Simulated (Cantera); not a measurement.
Input: 1 mol CO, 2.8 mol H2O, 2.2 mol N2, equilibrated at 2375 K and 0.890 bar.

Cantera equilibrium calculation (NASA polynomials, part measured and part estimated; ideal gas, pure solids and liquids). Candidate condensed phases: C, C6H6, C7H8, C8H18, H2O; 136 gas species. Rates play no part.

Base state: H2O 0.383, N2 0.365, CO 0.0896, H2 0.0772, CO2 0.0763, H 0.00415, OH 0.00367, NO 0.000448 (mole fractions); condensed: gas only.

Task: What changes in the equilibrium state with this change: CO replaced by C6H6?

Result: 
| species | before | after |
|---|---|---|
| H2 | 0.0772 | 0.517 |
| CO | 0.0896 | 0.258 |
| N2 | 0.365 | 0.194 |
| H2O | 0.383 | 4.00e-6 |
| HCN | 4.63e-9 | 0.0161 |
| CO2 | 0.0763 | 3.42e-7 |
| H | 0.00415 | 0.0107 |
| C2H2 (acetylene) | <1e-9 | 0.00321 |
| HNC | <1e-9 | 0.00162 |
| NO | 0.000448 | <1e-9 |
| C(graphite), mol | 0 | 2.94 |

Task: What changes in the equilibrium state with this change: temperature from 2375 K to 1123.15 K?

Result: 
```tsv
species	before	after
N2	0.365	0.367
H2O	0.383	0.346
CO2	0.0763	0.121
CO	0.0896	0.0460
H2	0.0772	0.121
OH	0.00367	<1e-9
NO	0.000448	<1e-9
O2	0.000274	<1e-9
H	0.00415	1.57e-8
O	0.000133	<1e-9
```

Task: What changes in the equilibrium state with this change: CO replaced by C2H5OH?

Result: 
| species | before | after |
|---|---|---|
| H2 | 0.0772 | 0.407 |
| N2 | 0.365 | 0.219 |
| CO | 0.0896 | 0.186 |
| H2O | 0.383 | 0.165 |
| CO2 | 0.0763 | 0.0130 |
| O2 | 0.000274 | 1.84e-6 |
| NO | 0.000448 | 2.84e-5 |
| O | 0.000133 | 1.09e-5 |
| OH | 0.00367 | 0.000690 |
